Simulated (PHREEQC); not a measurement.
Part of a PHREEQC output (ion-association model, phreeqc.dat) (species under 1e-09 mol/kgw left out):

```
Initial solution 1.

-----------------------------Solution composition------------------------------

	Elements           Molality       Moles

	Cl                1.200e-03   1.200e-03
	K                 5.010e-02   5.010e-02
	Si                4.900e-05   4.900e-05
	Tma               1.200e-03   1.200e-03

----------------------------Description of solution----------------------------

                                       pH  =  12.603      Charge balance
                                       pe  =   4.000
    Specific Conductance (µS/cm,  25°C)  = 11891
                        Density (g/cm³)  =   0.99969
                               Volume (L)  =   1.00325
                        Activity of water  =   0.998
                 Ionic strength (mol/kgw)  =   5.131e-02
                       Mass of water (kg)  =   1.000e+00
                 Total alkalinity (eq/kg)  =   5.010e-02
                       Temperature (°C)  =  25.00
                  Electrical balance (eq)  =   7.611e-17
 Percent error, 100*(Cat-|An|)/(Cat+|An|)  =   0.00
                               Iterations  =  10
                                  Total H  = 1.110626e+02
                                  Total O  = 5.555645e+01

----------------------------Distribution of species----------------------------

                                               Log       Log       Log    mole V
   Species          Molality    Activity  Molality  Activity     Gamma  cm³/mol

   OH-             5.003e-02   4.051e-02    -1.301    -1.392    -0.092     -3.87
   H2O             5.551e+01   9.983e-01     1.744    -0.001     0.000     18.07
Cl            1.200e-03
   Cl-             1.200e-03   9.752e-04    -2.921    -3.011    -0.090     18.26
K             5.010e-02
   K+              5.010e-02   4.064e-02    -1.300    -1.391    -0.091      9.17
Si            4.900e-05
   H3SiO4-         3.320e-05   2.704e-05    -4.479    -4.568    -0.089     28.16
   H2SiO4-2        1.576e-05   7.376e-06    -4.803    -5.132    -0.330     (0)
   H4SiO4          4.520e-08   4.574e-08    -7.345    -7.340     0.005     52.08
Tma           1.200e-03
   Tma+            1.200e-03   9.776e-04    -2.921    -3.010    -0.089     (0)

------------------------------Saturation indices-------------------------------

  Phase               SI** log IAP   log K(298 K,   1 atm)

  Chalcedony       -3.79     -7.34   -3.55  SiO2
  H2(g)           -33.26    -36.36   -3.10  H2
  H2O(g)           -1.50     -0.00    1.50  H2O
  O2(g)           -16.78    -19.67   -2.89  O2
  Quartz           -3.36     -7.34   -3.98  SiO2
  SiO2(a)          -4.63     -7.34   -2.71  SiO2
  Sylvite          -5.30     -4.40    0.90  KCl

**For a gas, SI = log10(fugacity). Fugacity = pressure * phi / 1 atm.
  For ideal gases, phi = 1.
```

Q: What share of the Si does its main species hold, and what mean charge does dissolved Si carry?

A: H3SiO4- holds 68 % of the Si; over all its species the charge per Si is -1.32.

This is a speciation only: nothing precipitates in the calculation. (CH3)4N+ isn't in the database: it is added as a free cation with an ion size of 4 Å. Rows of some solids may be left out of the saturation table. The pe isn't typed and stays at its default of 4, so the indices of metals, sulfur and redox gases mean little.
